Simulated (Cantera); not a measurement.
**Stirred combustor or abatement burner**

A perfectly stirred reactor is fed with 4.06 % C2H6, 14.7 % O2, 81.3 % N2, equivalence ratio 0.97, at 9.87 atm; it is adiabatic with a 398 K inlet, and is followed from long to short residence time, starting on the burning branch (τ in s: 0.065, 0.025, 0.0095, 0.0036, 0.0014, 0.00052, 0.0002, 7.5e-05, 2.8e-05).

Cantera simulation using GRI-Mech 3.0 (53 species, 325 reactions); the numbers are that mechanism's predictions, not measurements.

| τ (s) | T (K) | x C2H6 | x O2 | x CO2 | x CH2 | x HCO | x H | x N2O |
|---|---|---|---|---|---|---|---|---|
| 0.065 | 1960 | 3.69e-7 | 0.00486 | 0.0785 | 3.89e-8 | 3.78e-9 | 1.75e-5 | 3.64e-7 |
| 0.025 | 1954 | 8.37e-7 | 0.00521 | 0.0779 | 8.71e-8 | 9.35e-9 | 3.31e-5 | 4.89e-7 |
| 0.0095 | 1944 | 1.86e-6 | 0.00578 | 0.0770 | 1.93e-7 | 2.38e-8 | 6.50e-5 | 6.27e-7 |
| 0.0036 | 1930 | 4.06e-6 | 0.00664 | 0.0755 | 4.26e-7 | 6.33e-8 | 0.000126 | 7.32e-7 |
| 0.0014 | 1910 | 8.60e-6 | 0.00788 | 0.0735 | 9.12e-7 | 1.71e-7 | 0.000232 | 7.75e-7 |
| 0.00052 | 1879 | 1.93e-5 | 0.00983 | 0.0703 | 1.98e-6 | 5.01e-7 | 0.000410 | 7.63e-7 |
| 0.00020 | 1832 | 4.69e-5 | 0.0130 | 0.0651 | 4.10e-6 | 1.43e-6 | 0.000622 | 7.02e-7 |
| 7.5e-5 | 398 | 0.0406 | 0.147 | <1e-12 | <1e-12 | <1e-12 | <1e-12 | <1e-12 |
| 2.8e-5 | 398 | 0.0406 | 0.147 | <1e-12 | <1e-12 | <1e-12 | <1e-12 | <1e-12 |
x: mole fraction; the columns are a selection and need not sum to one.
